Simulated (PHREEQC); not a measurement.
PHREEQC input (ion-association model, wateq4f.dat):

```
SOLUTION 1
  temp 25
  units mg/L
  pH 2.11
  pe 9.4
  Na 26
  K 27.2
  Ca 189
  Mg 4.62
  Cl 106 charge
  S(6) 1190 as SO4
  Sr 13.6
  F 0.0271
  Ni 22.5
  Zn 11.7
  Mn(2) 0.373
END
```

Output:

```
Initial solution 1.

-----------------------------Solution composition------------------------------

	Elements           Molality       Moles

	Ca                4.723e-03   4.723e-03
	Cl                6.531e-04   6.531e-04  Charge balance
	F                 1.429e-06   1.429e-06
	K                 6.967e-04   6.967e-04
	Mg                1.903e-04   1.903e-04
	Mn(2)             6.800e-06   6.800e-06
	Na                1.133e-03   1.133e-03
	Ni                3.839e-04   3.839e-04
	S(6)              1.241e-02   1.241e-02
	Sr                1.555e-04   1.555e-04
	Zn                1.793e-04   1.793e-04

----------------------------Description of solution----------------------------

                                       pH  =   2.110
                                       pe  =   9.400
                        Activity of water  =   1.000
                 Ionic strength (mol/kgw)  =   2.981e-02
                       Mass of water (kg)  =   1.000e+00
                 Total alkalinity (eq/kg)  =  -1.236e-02
                       Temperature (°C)  =  25.00
                  Electrical balance (eq)  =   2.401e-14
 Percent error, 100*(Cat-|An|)/(Cat+|An|)  =   0.00
                               Iterations  =   6
                                  Total H  = 1.110248e+02
                                  Total O  = 5.555585e+01

----------------------------Distribution of species----------------------------

                                               Log       Log       Log    mole V
   Species          Molality    Activity  Molality  Activity     Gamma  cm³/mol

   H+              8.878e-03   7.762e-03    -2.052    -2.110    -0.058      0.00
   OH-             1.527e-12   1.289e-12   -11.816   -11.890    -0.073     (0)
   H2O             5.551e+01   9.995e-01     1.744    -0.000     0.000     18.07
Ca            4.723e-03
   Ca+2            3.299e-03   1.774e-03    -2.482    -2.751    -0.269     (0)
   CaSO4           1.351e-03   1.361e-03    -2.869    -2.866     0.003     (0)
   CaHSO4+         7.279e-05   6.188e-05    -4.138    -4.208    -0.071     (0)
   CaF+            2.016e-09   1.728e-09    -8.695    -8.763    -0.067     (0)
   CaOH+           4.409e-14   3.790e-14   -13.356   -13.421    -0.066     (0)
Cl            6.531e-04
   Cl-             6.527e-04   5.517e-04    -3.185    -3.258    -0.073     (0)
   NiCl+           2.351e-07   1.999e-07    -6.629    -6.699    -0.071     (0)
   ZnCl+           1.129e-07   9.567e-08    -6.947    -7.019    -0.072     (0)
   MnCl+           7.122e-09   6.081e-09    -8.147    -8.216    -0.069     (0)
   NiCl2           3.976e-10   4.004e-10    -9.401    -9.398     0.003     (0)
   ZnCl2           5.489e-11   5.527e-11   -10.261   -10.258     0.003     (0)
   MnCl2           1.455e-12   1.465e-12   -11.837   -11.834     0.003     (0)
   ZnOHCl          1.505e-13   1.516e-13   -12.822   -12.819     0.003     (0)
   ZnCl3-          4.036e-14   3.421e-14   -13.394   -13.466    -0.072     (0)
   MnCl3-          2.606e-16   2.225e-16   -15.584   -15.653    -0.069     (0)
   ZnCl4-2         1.779e-17   9.459e-18   -16.750   -17.024    -0.274     (0)
F             1.429e-06
   HF              1.293e-06   1.302e-06    -5.888    -5.885     0.003     (0)
   F-              1.325e-07   1.118e-07    -6.878    -6.951    -0.073     (0)
   CaF+            2.016e-09   1.728e-09    -8.695    -8.763    -0.067     (0)
   MgF+            6.065e-10   5.160e-10    -9.217    -9.287    -0.070     (0)
   NiF+            3.786e-10   3.219e-10    -9.422    -9.492    -0.071     (0)
   ZnF+            1.197e-10   1.018e-10    -9.922    -9.992    -0.071     (0)
   NaF             6.053e-11   6.094e-11   -10.218   -10.215     0.003     (0)
   H2F2            4.387e-12   4.418e-12   -11.358   -11.355     0.003     (0)
   MnF+            2.452e-12   2.094e-12   -11.610   -11.679    -0.069     (0)
   HF2-            6.617e-13   5.587e-13   -12.179   -12.253    -0.073     (0)
H(0)          1.343e-26
   H2              6.715e-27   6.761e-27   -26.173   -26.170     0.003     (0)
K             6.967e-04
   K+              6.786e-04   5.736e-04    -3.168    -3.241    -0.073     (0)
   KSO4-           1.810e-05   1.550e-05    -4.742    -4.810    -0.067     (0)
Mg            1.903e-04
   Mg+2            1.278e-04   6.984e-05    -3.893    -4.156    -0.263     (0)
   MgSO4           6.251e-05   6.295e-05    -4.204    -4.201     0.003     (0)
   MgF+            6.065e-10   5.160e-10    -9.217    -9.287    -0.070     (0)
   MgOH+           3.786e-14   3.265e-14   -13.422   -13.486    -0.064     (0)
Mn(2)         6.800e-06
   Mn+2            4.956e-06   2.706e-06    -5.305    -5.568    -0.263     (0)
   MnSO4           1.837e-06   1.850e-06    -5.736    -5.733     0.003     (0)
   MnCl+           7.122e-09   6.081e-09    -8.147    -8.216    -0.069     (0)
   MnF+            2.452e-12   2.094e-12   -11.610   -11.679    -0.069     (0)
   MnCl2           1.455e-12   1.465e-12   -11.837   -11.834     0.003     (0)
   MnOH+           1.049e-14   8.956e-15   -13.979   -14.048    -0.069     (0)
   MnCl3-          2.606e-16   2.225e-16   -15.584   -15.653    -0.069     (0)
   Mn(OH)3-        1.072e-34   9.156e-35   -33.970   -34.038    -0.069     (0)
Na            1.133e-03
   Na+             1.111e-03   9.470e-04    -2.954    -3.024    -0.070     (0)
   NaSO4-          2.131e-05   1.825e-05    -4.671    -4.739    -0.067     (0)
   NaF             6.053e-11   6.094e-11   -10.218   -10.215     0.003     (0)
Ni            3.839e-04
   Ni+2            2.762e-04   1.442e-04    -3.559    -3.841    -0.282     (0)
   NiSO4           1.074e-04   1.081e-04    -3.969    -3.966     0.003     (0)
   NiCl+           2.351e-07   1.999e-07    -6.629    -6.699    -0.071     (0)
   Ni(SO4)2-2      4.275e-08   2.233e-08    -7.369    -7.651    -0.282     (0)
   NiCl2           3.976e-10   4.004e-10    -9.401    -9.398     0.003     (0)
   NiF+            3.786e-10   3.219e-10    -9.422    -9.492    -0.071     (0)
   NiOH+           3.016e-12   2.564e-12   -11.521   -11.591    -0.071     (0)
   Ni(OH)2         2.375e-19   2.391e-19   -18.624   -18.621     0.003     (0)
   Ni(OH)3-        3.622e-28   3.079e-28   -27.441   -27.512    -0.071     (0)
O(0)          0.000e+00
   O2              0.000e+00   0.000e+00   -40.043   -40.040     0.003     (0)
S(6)          1.241e-02
   SO4-2           7.252e-03   3.845e-03    -2.140    -2.415    -0.276     (0)
   HSO4-           3.410e-03   2.902e-03    -2.467    -2.537    -0.070     (0)
   CaSO4           1.351e-03   1.361e-03    -2.869    -2.866     0.003     (0)
   NiSO4           1.074e-04   1.081e-04    -3.969    -3.966     0.003     (0)
   CaHSO4+         7.279e-05   6.188e-05    -4.138    -4.208    -0.071     (0)
   MgSO4           6.251e-05   6.295e-05    -4.204    -4.201     0.003     (0)
   ZnSO4           5.768e-05   5.807e-05    -4.239    -4.236     0.003     (0)
   SrSO4           4.458e-05   4.488e-05    -4.351    -4.348     0.003     (0)
   NaSO4-          2.131e-05   1.825e-05    -4.671    -4.739    -0.067     (0)
   KSO4-           1.810e-05   1.550e-05    -4.742    -4.810    -0.067     (0)
   Zn(SO4)2-2      3.475e-06   1.815e-06    -5.459    -5.741    -0.282     (0)
   MnSO4           1.837e-06   1.850e-06    -5.736    -5.733     0.003     (0)
   Ni(SO4)2-2      4.275e-08   2.233e-08    -7.369    -7.651    -0.282     (0)
Sr            1.555e-04
   Sr+2            1.109e-04   5.987e-05    -3.955    -4.223    -0.268     (0)
   SrSO4           4.458e-05   4.488e-05    -4.351    -4.348     0.003     (0)
   SrOH+           4.630e-16   3.954e-16   -15.334   -15.403    -0.069     (0)
Zn            1.793e-04
   Zn+2            1.180e-04   6.443e-05    -3.928    -4.191    -0.263     (0)
   ZnSO4           5.768e-05   5.807e-05    -4.239    -4.236     0.003     (0)
   Zn(SO4)2-2      3.475e-06   1.815e-06    -5.459    -5.741    -0.282     (0)
   ZnCl+           1.129e-07   9.567e-08    -6.947    -7.019    -0.072     (0)
   ZnF+            1.197e-10   1.018e-10    -9.922    -9.992    -0.071     (0)
   ZnCl2           5.489e-11   5.527e-11   -10.261   -10.258     0.003     (0)
   ZnOH+           1.070e-11   9.097e-12   -10.971   -11.041    -0.071     (0)
   ZnOHCl          1.505e-13   1.516e-13   -12.822   -12.819     0.003     (0)
   ZnCl3-          4.036e-14   3.421e-14   -13.394   -13.466    -0.072     (0)
   ZnCl4-2         1.779e-17   9.459e-18   -16.750   -17.024    -0.274     (0)
   Zn(OH)2         1.336e-17   1.345e-17   -16.874   -16.871     0.003     (0)
   Zn(OH)3-        6.442e-27   5.476e-27   -26.191   -26.262    -0.071     (0)
   Zn(OH)4-2       2.140e-37   1.118e-37   -36.670   -36.952    -0.282     (0)

------------------------------Saturation indices-------------------------------

  Phase               SI** log IAP   log K(298 K,   1 atm)

  Bianchite        -4.84     -6.61   -1.76  ZnSO4:6H2O
  Birnessite      -21.93     21.67   43.60  MnO2
  Brucite         -16.78      0.06   16.84  Mg(OH)2
  Bunsenite       -12.07      0.38   12.45  NiO
  Celestite        -0.01     -6.64   -6.63  SrSO4
  Epsomite         -4.43     -6.57   -2.14  MgSO4:7H2O
  Fluorite         -6.05    -16.65  -10.60  CaF2
  Goslarite        -4.65     -6.61   -1.96  ZnSO4:7H2O
  Gypsum           -0.59     -5.17   -4.58  CaSO4:2H2O
  H2(g)           -23.02    -26.17   -3.15  H2
  H2O(g)           -1.51     -0.00    1.51  H2O
  Halite           -7.86     -6.28    1.58  NaCl
  Hausmannite     -42.05     18.98   61.03  Mn3O4
  Manganite       -15.18     10.16   25.34  MnOOH
  Mirabilite       -7.35     -8.46   -1.11  Na2SO4:10H2O
  MnCl2:4H2O      -14.80    -12.09    2.71  MnCl2:4H2O
  MnSO4           -10.65     -7.98    2.67  MnSO4
  Morenosite       -3.90     -6.26   -2.36  NiSO4:7H2O
  Ni(OH)2         -10.42      0.38   10.80  Ni(OH)2
  Ni4(OH)6SO4     -37.12     -5.12   32.00  Ni4(OH)6SO4
  Nsutite         -20.89     21.67   42.56  MnO2
  O2(g)           -37.15    -40.04   -2.89  O2
  Portlandite     -21.33      1.47   22.80  Ca(OH)2
  Pyrochroite     -16.55     -1.35   15.20  Mn(OH)2
  Pyrolusite      -19.71     21.67   41.38  MnO2
  Retgersite       -4.22     -6.26   -2.04  NiSO4:6H2O
  Thenardite       -8.28     -8.46   -0.18  Na2SO4
  Zincite(c)      -11.11      0.03   11.14  ZnO
  Zincosite        -9.62     -6.61    3.01  ZnSO4
  Zn(OH)2-a       -12.42      0.03   12.45  Zn(OH)2
  Zn(OH)2-b       -11.72      0.03   11.75  Zn(OH)2
  Zn(OH)2-c       -12.17      0.03   12.20  Zn(OH)2
  Zn(OH)2-e       -11.47      0.03   11.50  Zn(OH)2
  Zn(OH)2-g       -11.68      0.03   11.71  Zn(OH)2
  Zn2(OH)2SO4     -14.08     -6.58    7.50  Zn2(OH)2SO4
  Zn2(OH)3Cl      -20.51     -5.31   15.20  Zn2(OH)3Cl
  Zn3O(SO4)2      -32.20    -13.18   19.02  ZnO:2ZnSO4
  Zn4(OH)6SO4     -34.92     -6.52   28.40  Zn4(OH)6SO4
  Zn5(OH)8Cl2     -49.09    -10.59   38.50  Zn5(OH)8Cl2
  ZnCl2           -17.74    -10.71    7.03  ZnCl2
  ZnF2            -16.57    -18.09   -1.52  ZnF2
  ZnMetal         -48.75    -22.99   25.76  Zn
  ZnO(a)          -11.28      0.03   11.31  ZnO
  ZnSO4:H2O        -6.04     -6.61   -0.57  ZnSO4:H2O

**For a gas, SI = log10(fugacity). Fugacity = pressure * phi / 1 atm.
  For ideal gases, phi = 1.
```

No solid was allowed to form. Rows of some solids may be left out of the saturation table.
